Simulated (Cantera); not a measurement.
Input: 1 mol SiC, a varied amount of H₂, equilibrated at 10.0 mbar.

Points: T (K) = 2050, 2100, 2150, 2200, 2250, 2300, 2350, 2400, 2450, 2500, 2550, 2600, 2650; n(H2) (mol) = 0.027, 0.062, 0.098, 0.13, 0.17, 0.2, 0.24, 0.27, 0.31, 0.35, 0.38, 0.42, 0.45.

Cantera's Mixture.equilibrate('TP', solver="vcs", rtol=1e-11, max_steps=5000) on the NASA tables stopped like this:

```
ERROR: FAILURE its = 5001!

*******************************************************************************
CanteraError thrown by MultiPhase::equilibrate:
VCS solver failed. Return code: -1
*******************************************************************************
```

Problem. What got this run through?

Solution. This is not unique; one that fits is The failure is numerical, not chemical. The same input converged with solver="gibbs", rtol=1e-10, max_steps=50000, and the result passed a check of the equilibrium conditions:
```
   2050      0.027  SiC(b)
   2050      0.062  SiC(b)
   2050      0.098  SiC(b)
   2050       0.13  SiC(b)
   2050       0.17  SiC(b)
   2050        0.2  SiC(b)
   2050       0.24  SiC(b)
   2050       0.27  SiC(b)
   2050       0.31  SiC(b)
   2050       0.35  SiC(b)
   2050       0.38  SiC(b)
   2050       0.42  SiC(b)
   2050       0.45  SiC(b)
   2100      0.027  SiC(b)
   2100      0.062  SiC(b)
   2100      0.098  SiC(b)
   2100       0.13  SiC(b)
   2100       0.17  SiC(b)
   2100        0.2  SiC(b)
   2100       0.24  SiC(b)
   2100       0.27  SiC(b)
   2100       0.31  SiC(b)
   2100       0.35  SiC(b)
   2100       0.38  SiC(b)
   2100       0.42  SiC(b)
   2100       0.45  SiC(b)
   2150      0.027  SiC(b)
   2150      0.062  SiC(b)
   2150      0.098  SiC(b)
   2150       0.13  SiC(b)
   2150       0.17  SiC(b)
   2150        0.2  SiC(b)
   2150       0.24  SiC(b)
   2150       0.27  SiC(b)
   2150       0.31  SiC(b)
   2150       0.35  SiC(b)
   2150       0.38  SiC(b)
   2150       0.42  SiC(b)
   2150       0.45  SiC(b)
   2200      0.027  SiC(b)
   2200      0.062  SiC(b)
   2200      0.098  SiC(b)
   2200       0.13  SiC(b)
   2200       0.17  SiC(b)
   2200        0.2  SiC(b)
   2200       0.24  SiC(b)
   2200       0.27  SiC(b)
   2200       0.31  SiC(b)
   2200       0.35  SiC(b)
   2200       0.38  SiC(b)
   2200       0.42  SiC(b)
   2200       0.45  SiC(b)
   2250      0.027  C(gr) + SiC(b)
   2250      0.062  C(gr) + SiC(b)
   2250      0.098  C(gr) + SiC(b)
   2250       0.13  C(gr) + SiC(b)
   2250       0.17  C(gr) + SiC(b)
   2250        0.2  C(gr) + SiC(b)
   2250       0.24  C(gr) + SiC(b)
   2250       0.27  C(gr) + SiC(b)
   2250       0.31  C(gr) + SiC(b)
   2250       0.35  C(gr) + SiC(b)
   2250       0.38  C(gr) + SiC(b)
   2250       0.42  C(gr) + SiC(b)
   2250       0.45  C(gr) + SiC(b)
   2300      0.027  C(gr) + SiC(b)
   2300      0.062  C(gr) + SiC(b)
   2300      0.098  C(gr) + SiC(b)
   2300       0.13  C(gr) + SiC(b)
   2300       0.17  C(gr) + SiC(b)
   2300        0.2  C(gr) + SiC(b)
   2300       0.24  C(gr) + SiC(b)
   2300       0.27  C(gr) + SiC(b)
   2300       0.31  C(gr) + SiC(b)
   2300       0.35  C(gr) + SiC(b)
   2300       0.38  C(gr) + SiC(b)
   2300       0.42  C(gr) + SiC(b)
   2300       0.45  C(gr) + SiC(b)
   2350      0.027  C(gr) + SiC(b)
   2350      0.062  C(gr) + SiC(b)
   2350      0.098  C(gr) + SiC(b)
   2350       0.13  C(gr) + SiC(b)
   2350       0.17  C(gr) + SiC(b)
   2350        0.2  C(gr) + SiC(b)
   2350       0.24  C(gr) + SiC(b)
   2350       0.27  C(gr) + SiC(b)
   2350       0.31  C(gr) + SiC(b)
   2350       0.35  C(gr) + SiC(b)
   2350       0.38  C(gr) + SiC(b)
   2350       0.42  C(gr) + SiC(b)
   2350       0.45  C(gr) + SiC(b)
   2400      0.027  C(gr) + SiC(b)
   2400      0.062  C(gr) + SiC(b)
   2400      0.098  C(gr) + SiC(b)
   2400       0.13  C(gr) + SiC(b)
   2400       0.17  C(gr) + SiC(b)
   2400        0.2  C(gr) + SiC(b)
   2400       0.24  C(gr) + SiC(b)
   2400       0.27  C(gr) + SiC(b)
   2400       0.31  C(gr) + SiC(b)
   2400       0.35  C(gr) + SiC(b)
   2400       0.38  C(gr) + SiC(b)
   2400       0.42  C(gr) + SiC(b)
   2400       0.45  C(gr) + SiC(b)
   2450      0.027  C(gr) + SiC(b)
   2450      0.062  C(gr) + SiC(b)
   2450      0.098  C(gr) + SiC(b)
   2450       0.13  C(gr) + SiC(b)
   2450       0.17  C(gr) + SiC(b)
   2450        0.2  C(gr) + SiC(b)
   2450       0.24  C(gr) + SiC(b)
   2450       0.27  C(gr) + SiC(b)
   2450       0.31  C(gr) + SiC(b)
   2450       0.35  C(gr) + SiC(b)
   2450       0.38  C(gr) + SiC(b)
   2450       0.42  C(gr) + SiC(b)
   2450       0.45  C(gr) + SiC(b)
   2500      0.027  C(gr) + SiC(b)
   2500      0.062  C(gr) + SiC(b)
   2500      0.098  C(gr) + SiC(b)
   2500       0.13  C(gr) + SiC(b)
   2500       0.17  C(gr) + SiC(b)
   2500        0.2  C(gr) + SiC(b)
   2500       0.24  C(gr) + SiC(b)
   2500       0.27  C(gr) + SiC(b)
   2500       0.31  C(gr) + SiC(b)
   2500       0.35  C(gr) + SiC(b)
   2500       0.38  C(gr) + SiC(b)
   2500       0.42  C(gr) + SiC(b)
   2500       0.45  C(gr) + SiC(b)
   2550      0.027  C(gr) + SiC(b)
   2550      0.062  C(gr) + SiC(b)
   2550      0.098  C(gr) + SiC(b)
   2550       0.13  C(gr) + SiC(b)
   2550       0.17  C(gr) + SiC(b)
   2550        0.2  C(gr) + SiC(b)
   2550       0.24  C(gr) + SiC(b)
   2550       0.27  C(gr) + SiC(b)
   2550       0.31  C(gr) + SiC(b)
   2550       0.35  C(gr) + SiC(b)
   2550       0.38  C(gr) + SiC(b)
   2550       0.42  C(gr) + SiC(b)
   2550       0.45  C(gr) + SiC(b)
   2600      0.027  C(gr) + SiC(b)
   2600      0.062  C(gr) + SiC(b)
   2600      0.098  C(gr) + SiC(b)
   2600       0.13  C(gr) + SiC(b)
   2600       0.17  C(gr) + SiC(b)
   2600        0.2  C(gr) + SiC(b)
   2600       0.24  C(gr) + SiC(b)
   2600       0.27  C(gr) + SiC(b)
   2600       0.31  C(gr) + SiC(b)
   2600       0.35  C(gr) + SiC(b)
   2600       0.38  C(gr) + SiC(b)
   2600       0.42  C(gr)
```

The gas is ideal and each condensed phase is pure.
